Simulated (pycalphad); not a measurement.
Al-Mg solution, phase liquid, at 1550 K; mixing quantities and activities refer to the pure elements in the same phase at that temperature, stable or not.

Computed with pycalphad from the COST 507 light-alloy database (1999), at 1 atm. No gas phase is included, though pure Mg would boil below 1550 K. The database dates from 1999; later assessments differ in places, in temperatures and in the compounds included.

```
x(Mg)  ΔH mix (kJ/mol)  ΔG mix (kJ/mol)  excess S (J/mol/K)   a(Al)   a(Mg)  stable as one phase?
-----  ---------------  ---------------  ------------------  ------  ------  --------------------
0.02             -0.16            -1.25               -0.11   0.980  0.0207                   yes
0.05             -0.41            -2.54               -0.28   0.950  0.0512                   yes
0.1              -0.83            -4.16               -0.55   0.901   0.102                   yes
0.2              -1.62            -6.39               -1.08   0.799   0.205                   yes
0.3              -2.29            -7.77               -1.55   0.695   0.314                   yes
0.4              -2.77            -8.48               -1.91   0.589   0.427                   yes
0.5              -3.00            -8.61               -2.14   0.486   0.541                   yes
0.6              -2.95            -8.22               -2.20   0.390   0.648                   yes
0.7              -2.61            -7.31               -2.05   0.301   0.744                   yes
0.8              -1.99            -5.86               -1.66   0.216   0.830                   yes
0.9              -1.10            -3.76               -0.99   0.125   0.911                   yes
0.95             -0.57            -2.30               -0.54  0.0697   0.953                   yes
0.98             -0.23            -1.15               -0.22  0.0301   0.981                   yes
```
